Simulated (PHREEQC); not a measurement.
Make-up at 20 °C: 0.0038 mol/kgw NaHCO3, 9.4e-05 mol/kgw K2HPO4 and 0.00064 mol/kgw NaCl. Closed to the air; pH follows from the charge balance.

Computed with PHREEQC (ion-association model, phreeqc.dat).

| quantity | before | after |
|---|---|---|
| pH | 8.33 | 3.26 |
| ionic strength (mol/kgw) | 0.00475 | 0.00520 |
| HPO4-2 (mol/kgw) | 8.79e-5 | 1.22e-8 |
| H2PO4- (mol/kgw) | 5.52e-6 | 8.78e-5 |
| NaHPO4- (mol/kgw) | 5.68e-7 | 7.77e-11 |
| SI of Halite (NaCl) | -7.18 | -7.18 |
| SI of Sylvite (KCl) | -7.86 | -7.86 |

**Question.** What was changed between the two runs?
A. NaHCO3 replaced by NaHF2 at the same molality
B. K2HPO4 from 9.4e-05 to 4.7e-05 mol/kgw
C. 5.9e-05 mol/kgw CaBr2 added
D. K2HPO4 from 9.4e-05 to 0.000188 mol/kgw

**Answer.** A, NaHCO3 replaced by NaHF2 at the same molality

This is a speciation only: nothing precipitates in the calculation.
